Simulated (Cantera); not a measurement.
A closed system holds: 1 mol acetone, 0.028 mol O2, 28 mol H2, held at 2925 K and 29000 Pa.

These are equilibrium values from Cantera (NASA tables, ideal gas, pure condensed phases), not measurements of a reactor. Candidate condensed phases: C, C6H6, C7H8, C8H18, H2O; 110 gas species. The feed counts by its element totals alone. The numbers say what is thermodynamically allowed, not how fast it happens.

Base state: H2 0.744, H 0.200, CO 0.0296, C2H2 (acetylene) 0.0249, C2H 0.00103, C4H2 0.000348, C3 0.000262, C 6.90e-5 (mole fractions); condensed: gas only.

Problem. What changes in the equilibrium state with this change: temperature from 2925 K to 2850 K?

Solution. 
```csv
species,before,after
H2,0.744,0.782
H,0.200,0.160
CO,0.0296,0.0303
C2H2 (acetylene),0.0249,0.0260
C,6.90e-5,3.58e-5
C2,3.19e-5,1.66e-5
```
